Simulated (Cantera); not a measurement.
A Cantera script and what it prints.

```python
import numpy as np
import cantera as ct

gas_names = """
    N NH3 H2
""".split()
cond_names = """
    Cr(cr) Cr(L) CrN(s) Cr2N(s)
""".split()


# ... load() reads the species with a 1 bar reference pressure and builds the phases ...
species = {s.name: s for s in load("nasa_gas.yaml", gas_names) + load("nasa_condensed.yaml", cond_names)}
# Each term lists the table entries of one substance; the one whose range holds T is used.
reactions = {
    'N(g) + Cr = CrN':
        [(-1, ['N']), (-1, ['Cr(cr)', 'Cr(L)']), (1, ['CrN(s)'])],
    'N(g) + Cr2N = 2 CrN':
        [(-1, ['N']), (-1, ['Cr2N(s)']), (2, ['CrN(s)'])],
    '2 Cr + 2 NH3(g) = 2 CrN + 3 H2(g)':
        [(-2, ['Cr(cr)', 'Cr(L)']), (-2, ['NH3']), (2, ['CrN(s)']), (3, ['H2'])],
}


def pick(names, T):
    return next(species[n] for n in names if species[n].thermo.min_temp <= T <= species[n].thermo.max_temp)


results = []
for label, terms in reactions.items():
    print(label)
    print("     T/K   dH/kJ  dS/(J/K)   dG/kJ   log10 K")
    for T in [300, 350, 500, 650, 800, 950, 1100, 1250, 1400, 1550, 1700, 1850]:
        used = [(nu, pick(names, T)) for nu, names in terms]
        dH = sum(nu * s.thermo.h(T) for nu, s in used) / 1e6
        dS = sum(nu * s.thermo.s(T) for nu, s in used) / 1e3
        dG = dH - T * dS / 1e3
        logK = -dG * 1e6 / (ct.gas_constant * T * np.log(10))
        results.append((label, T, dH, dS, dG, logK, [s.name for _, s in used]))
        print(f"{T:8g} {dH:8.1f} {dS:8.1f} {dG:8.1f} {logK:8.2f}")
```

It prints:

```
N(g) + Cr = CrN
     T/K   dH/kJ  dS/(J/K)   dG/kJ   log10 K
     300   -590.0   -139.7   -548.1    95.42
     350   -589.7   -138.8   -541.1    80.75
     500   -589.2   -137.7   -520.4    54.36
     650   -589.0   -137.2   -499.8    40.16
     800   -588.7   -136.9   -479.2    31.29
     950   -588.6   -136.7   -458.7    25.22
    1100   -588.5   -136.7   -438.2    20.81
    1250   -588.7   -136.9   -417.7    17.45
    1400   -589.2   -137.2   -397.1    14.82
    1550   -590.0   -137.8   -376.5    12.69
    1700   -591.1   -138.4   -355.8    10.93
    1850   -592.6   -139.3   -335.0     9.46
N(g) + Cr2N = 2 CrN
     T/K   dH/kJ  dS/(J/K)   dG/kJ   log10 K
     300   -581.7   -143.7   -538.6    93.78
     350   -581.1   -141.9   -531.5    79.31
     500   -580.5   -140.3   -510.3    53.31
     650   -580.5   -140.3   -489.3    39.32
     800   -580.7   -140.6   -468.2    30.57
     950   -581.2   -141.1   -447.1    24.58
    1100   -582.0   -142.0   -425.9    20.22
    1250   -583.2   -142.9   -404.5    16.90
    1400   -584.7   -144.1   -383.0    14.29
    1550   -586.5   -145.3   -361.3    12.17
    1700   -588.6   -146.6   -339.4    10.43
    1850   -591.0   -147.9   -317.3     8.96
2 Cr + 2 NH3(g) = 2 CrN + 3 H2(g)
     T/K   dH/kJ  dS/(J/K)   dG/kJ   log10 K
     300   -142.6     34.1   -152.8    26.61
     350   -139.2     44.5   -154.8    23.10
     500   -130.7     64.8   -163.1    17.04
     650   -124.2     76.4   -173.8    13.97
     800   -118.9     83.7   -185.9    12.13
     950   -114.8     88.4   -198.8    10.93
    1100   -111.9     91.2   -212.3    10.08
    1250   -110.2     92.7   -226.1     9.45
    1400   -109.5     93.2   -240.1     8.96
    1550   -110.0     92.9   -254.0     8.56
    1700   -111.5     92.0   -267.9     8.23
    1850   -114.0     90.6   -281.6     7.95
```

Source: NASA polynomial tables (part measured, part estimated), evaluated in Cantera. Condensed species are held in their standard states even where they would react or evaporate.
